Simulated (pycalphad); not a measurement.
All values are pycalphad results on the COST 507 light-alloy database (1999) (1 atm), not direct measurements. These are 1990s assessments: newer ones move some temperatures and phases. Amounts are mole fractions of atoms.

Question: Give the equilibrium state of Hf-4.42B (at.%) at 1852 °C.

Answer: 
```
T = 2125.00 K, P = 101325 Pa, N = 1 mol of atoms
G = -162680 J/mol, H = 57940 J/mol, S = 103.82 J/(mol K)  (SER reference)
chemical potentials (J/mol): Hf -160544, B -208876
phase             fraction      x(Hf)       x(B)
BCC_A2              0.9280     0.9912     0.0088
BM                  0.0720     0.5000     0.5000
```

Question: Give the equilibrium state of Hf-4.42B (at.%) at 1477 °C.

Answer: 
```
T = 1750.00 K, P = 101325 Pa, N = 1 mol of atoms
G = -125870 J/mol, H = 38353 J/mol, S = 93.84 J/(mol K)  (SER reference)
chemical potentials (J/mol): Hf -122743, B -193475
phase             fraction      x(Hf)       x(B)
HCP_A3              0.9249     0.9928     0.0072
BM                  0.0751     0.5000     0.5000
```

Database names, with the compositions (at.%) that they take in these runs: BM: Hf 50 B 50. BCC_A2 is bcc; HCP_A3 is hcp.
